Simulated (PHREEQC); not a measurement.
PHREEQC input (Pitzer model, pitzer.dat):

```
SOLUTION 1
  temp 25
  units mol/kgw
  pH 7 charge
  Na 3.4
  B 0.066
  Br 1.7
  K 1.7
  C(4) 1 CO2(g) -3.4
END
```

Output (species under 1e-10 mol/kgw left out):

```
Initial solution 1.

-----------------------------Solution composition------------------------------

	Elements           Molality       Moles

	B                 6.600e-02   6.600e-02
	Br                1.700e+00   1.700e+00
	C(4)              1.828e+00   1.828e+00  Equilibrium with CO2(g)
	K                 1.700e+00   1.700e+00
	Na                3.400e+00   3.400e+00

----------------------------Description of solution----------------------------

                                       pH  =  10.179      Charge balance
                                       pe  =   4.000
    Specific Conductance (µS/cm,  25°C)  = 155018
                        Density (g/cm³)  =   1.26866
                               Volume (L)  =   1.09999
                        Activity of water  =   0.866
                 Ionic strength (mol/kgw)  =   6.614e+00
                       Mass of water (kg)  =   1.000e+00
                 Total alkalinity (eq/kg)  =   3.400e+00
                       Total CO2 (mol/kg)  =   1.828e+00
                       Temperature (°C)  =  25.00
                  Electrical balance (eq)  =  -1.197e-11
 Percent error, 100*(Cat-|An|)/(Cat+|An|)  =  -0.00
                               Iterations  =  23
                         Gamma iterations  =   6
                      Osmotic coefficient  =   0.91923
                         Density of water  =   0.99704
                                  Total H  = 1.115792e+02
                                  Total O  = 6.124405e+01

----------------------------Distribution of species----------------------------

                                                    MacInnes  MacInnes
                                MacInnes       Log       Log       Log    mole V
   Species          Molality    Activity  Molality  Activity     Gamma  cm³/mol

   OH-             1.584e-04   1.324e-04    -3.800    -3.878    -0.078      5.50
   H+              1.017e-10   6.621e-11    -9.993   -10.179    -0.187      0.00
   H2O             5.551e+01   8.659e-01     1.744    -0.063     0.000     18.07
B             6.600e-02
   B(OH)4-         5.762e-02   1.661e-02    -1.239    -1.780    -0.540     (0)
   B(OH)3          6.854e-03   2.201e-03    -2.164    -2.657    -0.493     39.23
   B4O5(OH)4-2     3.114e-04   6.062e-07    -3.507    -6.217    -2.711     (0)
   B3O3(OH)4-      9.373e-05   6.372e-06    -4.028    -5.196    -1.168     (0)
Br            1.700e+00
   Br-             1.700e+00   1.248e+00     0.230     0.096    -0.134     26.20
C(4)          1.828e+00
   CO3-2           1.514e+00   5.582e-02     0.180    -1.253    -1.433      9.56
   HCO3-           3.139e-01   8.071e-02    -0.503    -1.093    -0.590     38.08
   CO2             6.390e-06   1.355e-05    -5.194    -4.868     0.326     34.43
K             1.700e+00
   K+              1.700e+00   1.081e+00     0.230     0.034    -0.197     12.39
Na            3.400e+00
   Na+             3.400e+00   1.924e+00     0.531     0.284    -0.247      1.38

------------------------------Saturation indices-------------------------------

  Phase               SI** log IAP   log K(298 K,   1 atm)

  Borax            -2.48      9.99   12.46  Na2(B4O5(OH)4):8H2O
  Boric_acid,s     -2.63     -2.66   -0.03  B(OH)3
  CO2(g)           -3.40     -4.87   -1.47  CO2	 Pressure   0.0 atm, phi 1.000
  H2O(g)           -1.57     -0.06    1.50  H2O
  K2B4O7:4H2O      -4.05      9.86   13.91  K2B4O7:4H2O
  Kalicinite       -1.46    -11.40   -9.94  KHCO3
  KB5O8:4H2O       -7.56     -2.89    4.67  KB5O8:4H2O
  NaB5O8:5H2O      -8.59     -2.70    5.89  NaB5O8:5H2O
  NaBO2:4H2O       -1.95      7.62    9.57  NaBO2:4H2O
  Nahcolite        -0.41    -11.15  -10.74  NaHCO3
  Natron           -0.48     -1.31   -0.82  Na2CO3:10H2O
  Trona            -0.57    -11.96  -11.38  Na3H(CO3)2:2H2O

**For a gas, SI = log10(fugacity). Fugacity = pressure * phi / 1 atm.
  For ideal gases, phi = 1.
```

This is a speciation only: nothing precipitates in the calculation. Complexes and solids missing from the database can't appear. In brines, pH and single-ion activities rest on the MacInnes convention. Rows of some solids may be left out of the saturation table. The pe isn't typed and stays at its default of 4, so the indices of metals, sulfur and redox gases mean little.
